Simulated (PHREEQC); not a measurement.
Predominance of Fe at 25 °C: total Fe 5e-08 mol/kgw, F 0.0013, in an inert sodium salt; pH is set by adding NaOH or an inert acid, and the ionic strength runs from 0.0049 to 0.14 mol/kgw over the map. No CO2 enters from the air. The second axis is pe, inside the stability field of water, with full redox equilibrium. Only these solids could form: Goethite, Magnetite.  Each point names the form that holds most of the Fe.

Model: ion-association model, wateq4f.dat, run in PHREEQC.

Problem. At pe = 2, how does the predominant form change with pH (grid from 1 to 13, step 1)?

Solution. Fe+2 at pH 1 to 5; Goethite (solid) at pH 6 to 13.

Problem. At pe = -1, how does the predominant form change with pH (grid from 2 to 13, step 1)?

Solution. Fe+2 at pH 2 to 6; Magnetite (solid) at pH 7; Goethite (solid) at pH 8 to 13.

Phases and species missing from the database can't appear, and slow reactions may keep a real system off this map. Fluoro complexes past AlF4- and FeF3 are missing from the database. Solid Fe(OH)2 and iron metal are not in the database.
